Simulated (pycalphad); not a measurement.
All values are pycalphad results on the COST 507 light-alloy database (1999) (1 atm), not direct measurements. The data set is of 1999 and partly superseded. Phase fractions are per mole of atoms.

Q: Give the equilibrium state of Al-11.36N (wt.%) at 2307 °C.

A: LIQUID, fraction 0.606, with 0.08 N wt.%; ALN, fraction 0.394, with 34.2 N wt.%.

Q: Give the equilibrium state of Al-11.36N (wt.%) at 387 °C.

A: FCC_A1, fraction 0.604, with <0.01 N wt.%; ALN, fraction 0.396, with 34.2 N wt.%.

Database names, with the compositions (at.%) that they take in these runs: ALN: Al 50 N 50. FCC_A1 is fcc.
